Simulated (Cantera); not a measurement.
Stirred combustor or abatement burner

A perfectly stirred reactor is fed with C2H4 : O2 : N2 = 1 : 2.5 : 9.4 (molar parts), equivalence ratio 1.2, at 4130 Torr; it is adiabatic with a 775 K inlet, and is followed from long to short residence time, starting on the burning branch (τ in s: 0.21, 0.07, 0.023, 0.0078, 0.0026, 0.00086, 0.00029, 9.5e-05, 3.2e-05, 1.1e-05, 3.5e-06).

Model: GRI-Mech 3.0 (53 species, 325 reactions), integrated in Cantera. GRI-Mech 3.0 was tuned for natural gas; its chemistry of ethylene as a main component is partial and can be far from experiment.

```json
[
 {"τ (s)": "0.21", "T (K)": "2664", "x C2H4": "4.72e-8", "x O2": "0.00192", "x C2H6": "<1e-12", "x CH2": "1.14e-8", "x H2O2": "1.30e-7", "x CH3": "3.07e-8"},
 {"τ (s)": "0.070", "T (K)": "2664", "x C2H4": "1.41e-7", "x O2": "0.00194", "x C2H6": "<1e-12", "x CH2": "3.40e-8", "x H2O2": "1.31e-7", "x CH3": "9.13e-8"},
 {"τ (s)": "0.023", "T (K)": "2663", "x C2H4": "4.24e-7", "x O2": "0.00201", "x C2H6": "<1e-12", "x CH2": "1.02e-7", "x H2O2": "1.33e-7", "x CH3": "2.71e-7"},
 {"τ (s)": "0.0078", "T (K)": "2659", "x C2H4": "1.21e-6", "x O2": "0.00220", "x C2H6": "1.91e-12", "x CH2": "2.91e-7", "x H2O2": "1.40e-7", "x CH3": "7.49e-7"},
 {"τ (s)": "0.0026", "T (K)": "2649", "x C2H4": "3.39e-6", "x O2": "0.00267", "x C2H6": "6.23e-12", "x CH2": "7.98e-7", "x H2O2": "1.57e-7", "x CH3": "1.93e-6"},
 {"τ (s)": "0.00086", "T (K)": "2625", "x C2H4": "8.96e-6", "x O2": "0.00372", "x C2H6": "2.11e-11", "x CH2": "2.02e-6", "x H2O2": "1.88e-7", "x CH3": "4.39e-6"},
 {"τ (s)": "0.00029", "T (K)": "2579", "x C2H4": "2.20e-5", "x O2": "0.00560", "x C2H6": "7.10e-11", "x CH2": "4.53e-6", "x H2O2": "2.35e-7", "x CH3": "8.92e-6"},
 {"τ (s)": "9.5e-5", "T (K)": "2506", "x C2H4": "5.42e-5", "x O2": "0.00859", "x C2H6": "2.65e-10", "x CH2": "9.67e-6", "x H2O2": "3.01e-7", "x CH3": "1.84e-5"},
 {"τ (s)": "3.2e-5", "T (K)": "2415", "x C2H4": "0.000138", "x O2": "0.0127", "x C2H6": "1.19e-9", "x CH2": "2.02e-5", "x H2O2": "3.93e-7", "x CH3": "4.12e-5"},
 {"τ (s)": "1.1e-5", "T (K)": "2307", "x C2H4": "0.000402", "x O2": "0.0195", "x C2H6": "8.30e-9", "x CH2": "4.55e-5", "x H2O2": "5.46e-7", "x CH3": "0.000108"},
 {"τ (s)": "3.5e-6", "T (K)": "2065", "x C2H4": "0.00261", "x O2": "0.0441", "x C2H6": "5.87e-7", "x CH2": "0.000130", "x H2O2": "1.30e-6", "x CH3": "0.000527"}
]
```
x: mole fraction; the columns are a selection and need not sum to one.
